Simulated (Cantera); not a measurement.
Dilute partial oxidation

A perfectly stirred reactor is fed with 0.232 % C₂H₆, 0.297 % O₂, 92.8 % N₂, 6.68 % H₂, equivalence ratio 14, at 500000 Pa; it is held at 1575 K, and followed from long to short residence time.

Computed with Cantera and GRI-Mech 3.0 (53 species, 325 reactions).

| τ (s) | x C₂H₆ | x O₂ | x H₂O | x NO₂ | x CH₃ | x HO₂ | x O |
|---|---|---|---|---|---|---|---|
| 3.3 | 2.80e-7 | 4.99e-6 | 0.00511 | <1e-12 | 2.68e-6 | 1.77e-9 | 1.17e-10 |
| 0.99 | 6.25e-7 | 1.50e-5 | 0.00528 | <1e-12 | 3.58e-6 | 5.59e-9 | 3.93e-10 |
| 0.30 | 1.49e-6 | 3.87e-5 | 0.00530 | <1e-12 | 4.86e-6 | 1.62e-8 | 1.29e-9 |
| 0.090 | 3.53e-6 | 8.27e-5 | 0.00520 | <1e-12 | 6.78e-6 | 4.25e-8 | 4.19e-9 |
| 0.027 | 7.75e-6 | 0.000153 | 0.00502 | <1e-12 | 9.78e-6 | 9.89e-8 | 1.33e-8 |
| 0.0081 | 1.61e-5 | 0.000271 | 0.00476 | <1e-12 | 1.48e-5 | 2.10e-7 | 4.18e-8 |
| 0.0024 | 3.38e-5 | 0.000486 | 0.00435 | <1e-12 | 2.38e-5 | 4.22e-7 | 1.28e-7 |
| 0.00074 | 7.15e-5 | 0.000850 | 0.00369 | 1.79e-12 | 3.83e-5 | 7.88e-7 | 3.50e-7 |
x: mole fraction; the columns are a selection and need not sum to one.
